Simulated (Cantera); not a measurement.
Standard-state values (1 bar) from the NASA 1993 polynomials, evaluated with Cantera. Values are per mole of reaction as written; species without (g) are pure solids or liquids, kept so even where they would boil at 1 bar. NbO: taken at fixed stoichiometry.

### Question
Between 1773 and 2773 K, where is each reaction favourable under standard conditions?
- 2 Nb₂O₅ + N(g) ⇌ 4 NbO₂ + NO₂(g)
- 3 NbO + 2 NO₂(g) ⇌ 3 NbO₂ + N₂O(g)

### Answer
- 2 Nb₂O₅ + N(g) ⇌ 4 NbO₂ + NO₂(g): ΔG° is 123 kJ at 1773 K and 115 kJ at 2773 K; it stays positive (K < 1). ΔH° is 279 kJ and ΔS° 59 J/K at 2773 K.
- 3 NbO + 2 NO₂(g) ⇌ 3 NbO₂ + N₂O(g): ΔG° is -755 kJ at 1773 K and -604 kJ at 2773 K; it stays negative (K > 1). ΔH° is -1002 kJ and ΔS° -143 J/K at 2773 K.
